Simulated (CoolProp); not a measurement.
The fluid at 293.15 K and 0.0794 MPa (gas) is heated at constant pressure to 459.8 K. The same conditions are run with several fluids, on thermodynamics alone (safety and materials aside).

Model: reference Helmholtz-energy equation of state of each fluid (c-C4F8 (RC318): Platzer 1990; 1-butene: Lemmon 2005; carbonyl sulfide: Lemmon 2006; neopentane: Lemmon 2006), in CoolProp. The equations of Platzer and Polt are older, rougher fits.

Q: Rank c-C4F8 (RC318), 1-butene, carbonyl sulfide, neopentane by heat (kJ/kg), highest first.

A: neopentane (344), 1-butene (307), c-C4F8 (RC318) (149), carbonyl sulfide (125)

```csv
fluid,final density (kg/m³)
c-C4F8 (RC318),4.18
1-butene,1.17
carbonyl sulfide,1.25
neopentane,1.51
```
